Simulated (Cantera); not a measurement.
A Cantera script and what it prints.

```python
import numpy as np
import cantera as ct

gas_names = [...]  # 151 gases of nasa_gas.yaml made of C, H, N, O, Si
cond_names = """
    C(gr) C6H6(L) C7H8(L) C8H18(L),n-octa H2O(s) H2O(L) Si(cr) Si(L) SiC(b) SiO2(Lqz) SiO2(hqz) SiO2(L)
    Si2N2O(s) Si3N4(a)
""".split()


# ... load() reads the species with a 1 bar reference pressure and builds the phases ...
atoms = {
    'SiC': {'Si': 1, 'C': 1},
    'H2O': {'H': 2, 'O': 1},
    'N2': {'N': 2},
    'CO2': {'C': 1, 'O': 2},
}
top_T = {'C(gr)': 4500, 'SiC(b)': 3050, 'Si2N2O(s)': 2100, 'Si3N4(a)': 2400}  # K; cautious upper limits of use, not melting points


# ... equilibrate(T, P, feed) seeds the gas with the atoms and calls Mixture.equilibrate('TP', solver="vcs", rtol=1e-11, max_steps=5000) ...
results = []
P = 130  # Pa
for T in [1248, 1273, 1298, 1323, 1348, 1373, 1398, 1423, 1448, 1473, 1498, 1523, 1548]:
    for m in [0.0014, 0.0027, 0.0053, 0.01, 0.021, 0.04, 0.079, 0.16, 0.31, 0.6]:
        feed = {'SiC': 1, 'H2O': m, 'N2': 270, 'CO2': 0.14}  # mol
        mix = equilibrate(T, P, feed)
        results.append((T, P, feed, dict(zip(mix.species_names, mix.species_moles))))

for T, P, feed, n in results:
    print(f"{T:7g} {feed['H2O']:10.4g}  " + (" + ".join(c for c in cond_names if n.get(c, 0) > 1e-12) or "gas only"))
```

Output:

```
   1248     0.0014  C(gr) + Si2N2O(s) + Si3N4(a)
   1248     0.0027  C(gr) + Si2N2O(s) + Si3N4(a)
   1248     0.0053  C(gr) + Si2N2O(s) + Si3N4(a)
   1248       0.01  C(gr) + Si2N2O(s) + Si3N4(a)
   1248      0.021  C(gr) + Si2N2O(s) + Si3N4(a)
   1248       0.04  C(gr) + Si2N2O(s) + Si3N4(a)
   1248      0.079  C(gr) + Si2N2O(s) + Si3N4(a)
   1248       0.16  C(gr) + Si2N2O(s) + Si3N4(a)
   1248       0.31  C(gr) + Si2N2O(s)
   1248        0.6  C(gr) + Si2N2O(s)
   1273     0.0014  C(gr) + SiC(b) + Si2N2O(s)
   1273     0.0027  C(gr) + SiC(b) + Si2N2O(s)
   1273     0.0053  C(gr) + SiC(b) + Si2N2O(s)
   1273       0.01  C(gr) + SiC(b) + Si2N2O(s)
   1273      0.021  C(gr) + SiC(b) + Si2N2O(s)
   1273       0.04  C(gr) + SiC(b) + Si2N2O(s)
   1273      0.079  C(gr) + SiC(b) + Si2N2O(s)
   1273       0.16  C(gr) + SiC(b) + Si2N2O(s)
   1273       0.31  C(gr) + Si2N2O(s)
   1273        0.6  C(gr) + Si2N2O(s)
   1298     0.0014  C(gr) + SiC(b) + Si2N2O(s)
   1298     0.0027  C(gr) + SiC(b) + Si2N2O(s)
   1298     0.0053  C(gr) + SiC(b) + Si2N2O(s)
   1298       0.01  C(gr) + SiC(b) + Si2N2O(s)
   1298      0.021  C(gr) + SiC(b) + Si2N2O(s)
   1298       0.04  C(gr) + SiC(b) + Si2N2O(s)
   1298      0.079  C(gr) + SiC(b) + Si2N2O(s)
   1298       0.16  C(gr) + SiC(b) + Si2N2O(s)
   1298       0.31  C(gr) + SiC(b) + Si2N2O(s)
   1298        0.6  C(gr) + Si2N2O(s)
   1323     0.0014  SiC(b) + Si2N2O(s)
   1323     0.0027  SiC(b) + Si2N2O(s)
   1323     0.0053  SiC(b) + Si2N2O(s)
   1323       0.01  SiC(b) + Si2N2O(s)
   1323      0.021  SiC(b) + Si2N2O(s)
   1323       0.04  SiC(b) + Si2N2O(s)
   1323      0.079  SiC(b) + Si2N2O(s)
   1323       0.16  C(gr) + SiC(b) + Si2N2O(s)
   1323       0.31  C(gr) + SiC(b) + Si2N2O(s)
   1323        0.6  C(gr) + Si2N2O(s)
   1348     0.0014  SiC(b) + Si2N2O(s)
   1348     0.0027  SiC(b) + Si2N2O(s)
   1348     0.0053  SiC(b) + Si2N2O(s)
   1348       0.01  SiC(b) + Si2N2O(s)
   1348      0.021  SiC(b) + Si2N2O(s)
   1348       0.04  SiC(b) + Si2N2O(s)
   1348      0.079  SiC(b) + Si2N2O(s)
   1348       0.16  SiC(b) + Si2N2O(s)
   1348       0.31  SiC(b) + Si2N2O(s)
   1348        0.6  SiC(b) + Si2N2O(s)
   1373     0.0014  SiC(b) + Si2N2O(s)
   1373     0.0027  SiC(b) + Si2N2O(s)
   1373     0.0053  SiC(b) + Si2N2O(s)
   1373       0.01  SiC(b) + Si2N2O(s)
   1373      0.021  SiC(b) + Si2N2O(s)
   1373       0.04  SiC(b) + Si2N2O(s)
   1373      0.079  SiC(b) + Si2N2O(s)
   1373       0.16  SiC(b) + Si2N2O(s)
   1373       0.31  SiC(b) + Si2N2O(s)
   1373        0.6  SiC(b) + Si2N2O(s)
   1398     0.0014  SiC(b) + Si2N2O(s)
   1398     0.0027  SiC(b) + Si2N2O(s)
   1398     0.0053  SiC(b) + Si2N2O(s)
   1398       0.01  SiC(b) + Si2N2O(s)
   1398      0.021  SiC(b) + Si2N2O(s)
   1398       0.04  SiC(b) + Si2N2O(s)
   1398      0.079  SiC(b) + Si2N2O(s)
   1398       0.16  SiC(b) + Si2N2O(s)
   1398       0.31  SiC(b) + Si2N2O(s)
   1398        0.6  SiC(b) + Si2N2O(s)
   1423     0.0014  SiC(b) + Si2N2O(s)
   1423     0.0027  SiC(b) + Si2N2O(s)
   1423     0.0053  SiC(b) + Si2N2O(s)
   1423       0.01  SiC(b) + Si2N2O(s)
   1423      0.021  SiC(b) + Si2N2O(s)
   1423       0.04  SiC(b) + Si2N2O(s)
   1423      0.079  SiC(b) + Si2N2O(s)
   1423       0.16  SiC(b) + Si2N2O(s)
   1423       0.31  SiC(b) + Si2N2O(s)
   1423        0.6  SiC(b) + Si2N2O(s)
   1448     0.0014  SiC(b) + Si2N2O(s)
   1448     0.0027  SiC(b) + Si2N2O(s)
   1448     0.0053  SiC(b) + Si2N2O(s)
   1448       0.01  SiC(b) + Si2N2O(s)
   1448      0.021  SiC(b) + Si2N2O(s)
   1448       0.04  SiC(b) + Si2N2O(s)
   1448      0.079  SiC(b) + Si2N2O(s)
   1448       0.16  SiC(b) + Si2N2O(s)
   1448       0.31  SiC(b) + Si2N2O(s)
   1448        0.6  SiC(b) + Si2N2O(s)
   1473     0.0014  SiC(b) + Si2N2O(s)
   1473     0.0027  SiC(b) + Si2N2O(s)
   1473     0.0053  SiC(b) + Si2N2O(s)
   1473       0.01  SiC(b) + Si2N2O(s)
   1473      0.021  SiC(b) + Si2N2O(s)
   1473       0.04  SiC(b) + Si2N2O(s)
   1473      0.079  SiC(b) + Si2N2O(s)
   1473       0.16  SiC(b) + Si2N2O(s)
   1473       0.31  SiC(b) + Si2N2O(s)
   1473        0.6  SiC(b) + Si2N2O(s)
   1498     0.0014  SiC(b) + Si2N2O(s)
   1498     0.0027  SiC(b) + Si2N2O(s)
   1498     0.0053  SiC(b) + Si2N2O(s)
   1498       0.01  SiC(b) + Si2N2O(s)
   1498      0.021  SiC(b) + Si2N2O(s)
   1498       0.04  SiC(b) + Si2N2O(s)
   1498      0.079  SiC(b) + Si2N2O(s)
   1498       0.16  SiC(b) + Si2N2O(s)
   1498       0.31  SiC(b) + Si2N2O(s)
   1498        0.6  SiC(b) + Si2N2O(s)
   1523     0.0014  SiC(b)
   1523     0.0027  SiC(b)
   1523     0.0053  SiC(b)
   1523       0.01  SiC(b)
   1523      0.021  SiC(b)
   1523       0.04  SiC(b)
   1523      0.079  SiC(b)
   1523       0.16  SiC(b) + Si2N2O(s)
   1523       0.31  SiC(b) + Si2N2O(s)
   1523        0.6  SiC(b) + Si2N2O(s)
   1548     0.0014  SiC(b)
   1548     0.0027  SiC(b)
   1548     0.0053  SiC(b)
   1548       0.01  SiC(b)
   1548      0.021  SiC(b)
   1548       0.04  SiC(b)
   1548      0.079  SiC(b)
   1548       0.16  SiC(b)
   1548       0.31  SiC(b)
   1548        0.6  SiC(b) + Si2N2O(s)
```

Cantera equilibrium calculation (NASA polynomials, part measured and part estimated; ideal gas, pure solids and liquids). N2 is the only nitrogen source here; it is nearly inert below about 1500 K, so the nitride shown seldom forms there in practice. Mutual solubility and eutectic melting of coexisting phases are not modelled.
